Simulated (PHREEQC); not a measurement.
**Metal-bearing waste water: speciation**

Solution (25 °C): 0.0013 mol/kgw FeCl3, 0.0044 mol/kgw CuCl2, 0.001 mol/kgw NaHCO3 and 0.00016 mol/kgw NaCl. Closed to the air; pH follows from the charge balance.

Equilibrium calculation in PHREEQC: ion-association model, wateq4f.dat.

Each row changes one thing in this solution. Precipitation was switched off in this run.

```tsv
case	pH	ionic strength (mol/kgw)	CuCl+ (mol/kgw)	CuHCO3+ (mol/kgw)	HCO3- (mol/kgw)	CuCl2 (mol/kgw)	SI of Tenorite (CuO)	SI of Atacamite (Cu2(OH)3Cl)
as made	3.32	0.0184	8.92e-5	1.38e-6	1.05e-6	4.63e-7	-3.57	-4.52
diluted 2-fold with water	3.46	0.00906	2.57e-5	5.35e-7	7.14e-7	7.21e-8	-3.52	-4.83
NaCl replaced by Na2HPO4 at the same molality	3.49	0.0181	8.85e-5	2.04e-6	1.55e-6	4.55e-7	-3.23	-4.00
temperature from 25 to 5 °C	3.50	0.0193	3.20e-5	1.45e-6	1.09e-6	1.33e-7	-4.01	-4.94
0.0046 mol/kgw HCl added	2.43	0.0239	0.000113	1.70e-7	1.37e-7	7.68e-7	-5.38	-7.11
FeCl3 left out	___	___	5.61e-5	0.000220	0.000186	2.12e-7	___	+2.86
diluted 5-fold with water	___	0.00356	4.70e-6	1.67e-7	4.88e-7	5.69e-9	-3.36	-5.15
0.00054 mol/kgw Na2SO4 added	3.36	0.0193	8.64e-5	1.48e-6	1.17e-6	4.46e-7	-3.49	-4.41
```

**Question.** What belongs in the gaps?

**Answer.** 
- FeCl3 left out, pH: 5.85
- FeCl3 left out, ionic strength (mol/kgw): 0.0129
- FeCl3 left out, SI of Tenorite (CuO): +1.46
- diluted 5-fold with water, pH: 3.71

Some of these states are supersaturated (in Fe(OH)3(a), Hematite (slow to form), Strengite, for instance). H3PO4, which wateq4f.dat lacks, is added to it with the constant of phreeqc.dat. At this temperature some constants are extrapolated from 25 °C, and those without enthalpy data are left unchanged. The database has no phosphate complexes of Cu.
